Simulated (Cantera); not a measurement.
A perfectly stirred reactor is fed with CH3OH : O2 : N2 = 0.028 : 0.0053 : 1 (molar parts), equivalence ratio 7.9, at 4.20 bar; it is held at 1523 K, and followed from long to short residence time.

Detailed kinetics in Cantera: GRI-Mech 3.0 (53 species, 325 reactions). GRI-Mech 3.0 was tuned for natural gas; its chemistry of methanol as a main component is partial and can be far from experiment.

### Question
What does this change do: O2 0.0053 to 0.021 parts?

### Answer
| quantity | before | after |
|---|---|---|
| x(CH3OH) at τ = 9.60 s | 1.36e-6 | 6.59e-7 |
| x(O2) at τ = 9.60 s | 6.73e-6 | 1.30e-5 |
| x(H2O2) at τ = 9.60 s | 1.61e-11 | 5.73e-11 |
| x(NO) at τ = 9.60 s | 6.83e-11 | 7.51e-9 |
| x(CH2CO) at τ = 9.60 s | 5.42e-8 | 2.38e-8 |
| x(CH3OH) at τ = 36.0 ms | 2.61e-5 | 7.58e-6 |
| x(O2) at τ = 36.0 ms | 0.000116 | 0.000144 |
| x(H2O2) at τ = 36.0 ms | 2.02e-9 | 2.48e-9 |
| x(NO) at τ = 36.0 ms | 5.00e-9 | 1.12e-6 |
| x(CH2CO) at τ = 36.0 ms | 1.78e-7 | 9.79e-8 |
The temperature is held fixed by assumption; the heat of reaction is taken as removed at once.

### Question
What does this change do: 0.0067 parts CH4 added?

### Answer
```tsv
quantity	before	after
x(CH3OH) at τ = 9.60 s	1.36e-6	1.44e-6
x(O2) at τ = 9.60 s	6.73e-6	6.79e-6
x(H2O2) at τ = 9.60 s	1.61e-11	1.74e-11
x(NO) at τ = 9.60 s	6.83e-11	5.10e-11
x(CH2CO) at τ = 9.60 s	5.42e-8	2.23e-7
x(CH3OH) at τ = 36.0 ms	2.61e-5	0.000125
x(O2) at τ = 36.0 ms	0.000116	0.000420
x(H2O2) at τ = 36.0 ms	2.02e-9	7.07e-9
x(NO) at τ = 36.0 ms	5.00e-9	2.37e-9
x(CH2CO) at τ = 36.0 ms	1.78e-7	4.65e-6
```
